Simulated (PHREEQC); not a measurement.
PHREEQC input (ion-association model, wateq4f.dat):

```
SOLUTION 1
  temp 25
  units mol/kgw
  pH 7 charge
  F 0.117268
  N(-3) 0.058116
  Si 5.8e-05
  B 0.00023
  Cl 3.5e-05
END
```

Output (species under 1e-08 mol/kgw left out):

```
Initial solution 1.

-----------------------------Solution composition------------------------------

	Elements           Molality       Moles

	B                 2.300e-04   2.300e-04
	Cl                3.500e-05   3.500e-05
	F                 1.173e-01   1.173e-01
	N(-3)             5.812e-02   5.812e-02
	Si                5.800e-05   5.800e-05

----------------------------Description of solution----------------------------

                                       pH  =   3.167      Charge balance
                                       pe  =   4.000
                        Activity of water  =   0.997
                 Ionic strength (mol/kgw)  =   5.898e-02
                       Mass of water (kg)  =   1.000e+00
                 Total alkalinity (eq/kg)  =  -5.919e-02
                       Temperature (°C)  =  25.00
                  Electrical balance (eq)  =  -1.115e-15
 Percent error, 100*(Cat-|An|)/(Cat+|An|)  =  -0.00
                               Iterations  =  18
                                  Total H  = 1.113032e+02
                                  Total O  = 5.550622e+01

----------------------------Distribution of species----------------------------

                                               Log       Log       Log    mole V
   Species          Molality    Activity  Molality  Activity     Gamma  cm³/mol

   H+              8.033e-04   6.804e-04    -3.095    -3.167    -0.072      0.00
   H2O             5.551e+01   9.972e-01     1.744    -0.001     0.000     18.07
B             2.300e-04
   BF4-            2.279e-04   1.797e-04    -3.642    -3.746    -0.103     (0)
   BF3OH-          2.028e-06   1.599e-06    -5.693    -5.796    -0.103     (0)
   BF2(OH)2-       6.702e-08   5.284e-08    -7.174    -7.277    -0.103     (0)
Cl            3.500e-05
   Cl-             3.500e-05   2.806e-05    -4.456    -4.552    -0.096     (0)
F             1.173e-01
   F-              5.054e-02   4.044e-02    -1.296    -1.393    -0.097     (0)
   HF              4.071e-02   4.126e-02    -1.390    -1.384     0.006     (0)
   HF2-            8.001e-03   6.402e-03    -2.097    -2.194    -0.097     (0)
   H2F2            4.377e-03   4.437e-03    -2.359    -2.353     0.006     (0)
   BF4-            2.279e-04   1.797e-04    -3.642    -3.746    -0.103     (0)
   SiF6-2          5.800e-05   2.566e-05    -4.237    -4.591    -0.354     (0)
   BF3OH-          2.028e-06   1.599e-06    -5.693    -5.796    -0.103     (0)
   BF2(OH)2-       6.702e-08   5.284e-08    -7.174    -7.277    -0.103     (0)
N(-3)         5.812e-02
   NH4+            5.812e-02   4.717e-02    -1.236    -1.326    -0.091     (0)
   NH3             3.951e-08   3.951e-08    -7.403    -7.403     0.000     (0)
Si            5.800e-05
   SiF6-2          5.800e-05   2.566e-05    -4.237    -4.591    -0.354     (0)

------------------------------Saturation indices-------------------------------

  Phase               SI** log IAP   log K(298 K,   1 atm)

  Chalcedony      -10.19    -13.74   -3.55  SiO2
  Cristobalite    -10.16    -13.74   -3.59  SiO2
  H2(g)           -14.33    -17.48   -3.15  H2
  H2O(g)           -1.51     -0.00    1.51  H2O
  NH3(g)           -9.17     -7.40    1.77  NH3
  O2(g)           -54.52    -57.41   -2.89  O2
  Quartz           -9.76    -13.74   -3.98  SiO2
  Silicagel       -10.73    -13.74   -3.02  SiO2
  SiO2(a)         -11.03    -13.74   -2.71  SiO2

**For a gas, SI = log10(fugacity). Fugacity = pressure * phi / 1 atm.
  For ideal gases, phi = 1.
```

This is a speciation only: nothing precipitates in the calculation. wateq4f.dat counts part of the HF as a dimer, H2F2, which phreeqc.dat doesn't know; its constant is uncertain. SiF6-2 is the database's only silicon fluoride. Real BF4- forms and hydrolyses slowly; the run takes it at equilibrium. Rows of some solids may be left out of the saturation table. The pe isn't typed and stays at its default of 4, so the indices of metals, sulfur and redox gases mean little.
